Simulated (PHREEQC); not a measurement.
Part of a PHREEQC output (ion-association model, wateq4f.dat) (species under 1e-09 mol/kgw left out):

```
Initial solution 1.

-----------------------------Solution composition------------------------------

	Elements           Molality       Moles

	Cl                2.000e-02   2.000e-02
	Cu(2)             6.100e-02   6.100e-02
	Mg                4.150e-03   4.150e-03
	S(6)              6.515e-02   6.515e-02

----------------------------Description of solution----------------------------

                                       pH  =   2.073      Charge balance
                                       pe  =   4.000
                        Activity of water  =   0.998
                 Ionic strength (mol/kgw)  =   1.584e-01
                       Mass of water (kg)  =   1.000e+00
                 Total alkalinity (eq/kg)  =  -2.000e-02
                       Temperature (°C)  =  20.00
                  Electrical balance (eq)  =   9.398e-14
 Percent error, 100*(Cat-|An|)/(Cat+|An|)  =   0.00
                               Iterations  =   8
                                  Total H  = 1.110324e+02
                                  Total O  = 5.576682e+01

----------------------------Distribution of species----------------------------

                                               Log       Log       Log    mole V
   Species          Molality    Activity  Molality  Activity     Gamma  cm³/mol

   H+              1.045e-02   8.447e-03    -1.981    -2.073    -0.093      0.00
   H2O             5.551e+01   9.977e-01     1.744    -0.001     0.000     18.05
Cl            2.000e-02
   Cl-             1.947e-02   1.424e-02    -1.711    -1.846    -0.136     (0)
   CuCl+           5.252e-04   3.873e-04    -3.280    -3.412    -0.132     (0)
   CuCl2           2.703e-06   2.803e-06    -5.568    -5.552     0.016     (0)
Cu(2)         6.100e-02
   Cu+2            3.668e-02   1.296e-02    -1.436    -1.887    -0.452     (0)
   CuSO4           2.379e-02   2.468e-02    -1.624    -1.608     0.016     (0)
   CuCl+           5.252e-04   3.873e-04    -3.280    -3.412    -0.132     (0)
   CuCl2           2.703e-06   2.803e-06    -5.568    -5.552     0.016     (0)
   CuOH+           2.076e-08   1.531e-08    -7.683    -7.815    -0.132     (0)
Mg            4.150e-03
   Mg+2            2.442e-03   8.922e-04    -2.612    -3.050    -0.437     (0)
   MgSO4           1.708e-03   1.772e-03    -2.767    -2.752     0.016     (0)
S(6)          6.515e-02
   SO4-2           3.010e-02   9.658e-03    -1.521    -2.015    -0.494     (0)
   CuSO4           2.379e-02   2.468e-02    -1.624    -1.608     0.016     (0)
   HSO4-           9.546e-03   7.128e-03    -2.020    -2.147    -0.127     (0)
   MgSO4           1.708e-03   1.772e-03    -2.767    -2.752     0.016     (0)

------------------------------Saturation indices-------------------------------

  Phase               SI** log IAP   log K(293 K,   1 atm)

  Antlerite        -7.68      0.61    8.29  Cu3(OH)4SO4
  Atacamite        -6.98      0.60    7.57  Cu2(OH)3Cl
  Brochantite     -12.47      2.87   15.34  Cu4(OH)6SO4
  Brucite         -16.08      1.10   17.18  Mg(OH)2
  Chalcanthite     -1.25     -3.91   -2.66  CuSO4:5H2O
  Cu(OH)2          -6.57      2.26    8.83  Cu(OH)2
  CuOCuSO4        -13.62     -1.64   11.97  CuO:CuSO4
  CuSO4            -7.14     -3.90    3.24  CuSO4
  Epsomite         -2.90     -5.07   -2.18  MgSO4:7H2O
  H2(g)           -12.15    -15.27   -3.13  H2
  H2O(g)           -1.64     -0.00    1.64  H2O
  Langite         -14.42      2.87   17.29  Cu4(OH)6SO4:H2O
  Melanothallite   -9.46     -5.58    3.88  CuCl2
  O2(g)           -60.62    -63.47   -2.85  O2
  Tenorite         -5.55      2.26    7.81  CuO

**For a gas, SI = log10(fugacity). Fugacity = pressure * phi / 1 atm.
  For ideal gases, phi = 1.
```

Problem. What share of the Cl does its main species hold, and what mean charge does dissolved Cl carry?

Solution. Cl- holds 97 % of the Cl; over all its species the charge per Cl is -0.95.

Precipitation was switched off in this run. Rows of some solids may be left out of the saturation table. The pe isn't typed and stays at its default of 4, so the indices of metals, sulfur and redox gases mean little.
